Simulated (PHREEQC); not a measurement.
PHREEQC input (ion-association model, wateq4f.dat):

```
SOLUTION 1
  temp 20
  units mol/kgw
  pH 7 charge
  Cl 0.0094
  Li 0.007
  S(6) 0.00029
  Mn(2) 0.00029
END
```

Output (species under 1e-08 mol/kgw left out):

```
Initial solution 1.

-----------------------------Solution composition------------------------------

	Elements           Molality       Moles

	Cl                9.400e-03   9.400e-03
	Li                7.000e-03   7.000e-03
	Mn(2)             2.900e-04   2.900e-04
	S(6)              2.900e-04   2.900e-04

----------------------------Description of solution----------------------------

                                       pH  =   2.666      Charge balance
                                       pe  =   4.000
                        Activity of water  =   1.000
                 Ionic strength (mol/kgw)  =   1.045e-02
                       Mass of water (kg)  =   1.000e+00
                 Total alkalinity (eq/kg)  =  -2.400e-03
                       Temperature (°C)  =  20.00
                  Electrical balance (eq)  =   6.651e-15
 Percent error, 100*(Cat-|An|)/(Cat+|An|)  =   0.00
                               Iterations  =   7
                                  Total H  = 1.110148e+02
                                  Total O  = 5.550738e+01

----------------------------Distribution of species----------------------------

                                               Log       Log       Log    mole V
   Species          Molality    Activity  Molality  Activity     Gamma  cm³/mol

   H+              2.366e-03   2.159e-03    -2.626    -2.666    -0.040      0.00
   H2O             5.551e+01   9.997e-01     1.744    -0.000     0.000     18.05
Cl            9.400e-03
   Cl-             9.393e-03   8.447e-03    -2.027    -2.073    -0.046     (0)
   MnCl+           7.124e-06   6.433e-06    -5.147    -5.192    -0.044     (0)
   MnCl2           2.366e-08   2.372e-08    -7.626    -7.625     0.001     (0)
Li            7.000e-03
   Li+             6.995e-03   6.335e-03    -2.155    -2.198    -0.043     (0)
   LiSO4-          5.003e-06   4.518e-06    -5.301    -5.345    -0.044     (0)
Mn(2)         2.900e-04
   Mn+2            2.779e-04   1.870e-04    -3.556    -3.728    -0.172     (0)
   MnCl+           7.124e-06   6.433e-06    -5.147    -5.192    -0.044     (0)
   MnSO4           4.918e-06   4.930e-06    -5.308    -5.307     0.001     (0)
   MnCl2           2.366e-08   2.372e-08    -7.626    -7.625     0.001     (0)
S(6)          2.900e-04
   SO4-2           2.459e-04   1.634e-04    -3.609    -3.787    -0.178     (0)
   HSO4-           3.418e-05   3.082e-05    -4.466    -4.511    -0.045     (0)
   LiSO4-          5.003e-06   4.518e-06    -5.301    -5.345    -0.044     (0)
   MnSO4           4.918e-06   4.930e-06    -5.308    -5.307     0.001     (0)

------------------------------Saturation indices-------------------------------

  Phase               SI** log IAP   log K(293 K,   1 atm)

  Birnessite      -28.67     14.93   43.60  MnO2
  H2(g)           -13.33    -16.46   -3.13  H2
  H2O(g)           -1.64     -0.00    1.64  H2O
  Hausmannite     -44.15     18.14   62.29  Mn3O4
  Manganite       -17.07      8.27   25.34  MnOOH
  MnCl2:4H2O      -10.37     -7.88    2.49  MnCl2:4H2O
  MnSO4           -10.38     -7.52    2.86  MnSO4
  Nsutite         -27.63     14.93   42.56  MnO2
  O2(g)           -58.25    -61.10   -2.85  O2
  Pyrochroite     -13.60      1.60   15.20  Mn(OH)2
  Pyrolusite      -27.26     14.93   42.19  MnO2

**For a gas, SI = log10(fugacity). Fugacity = pressure * phi / 1 atm.
  For ideal gases, phi = 1.
```

Precipitation was switched off in this run. Complexes and solids missing from the database can't appear. Rows of some solids may be left out of the saturation table. The pe isn't typed and stays at its default of 4, so the indices of metals, sulfur and redox gases mean little.
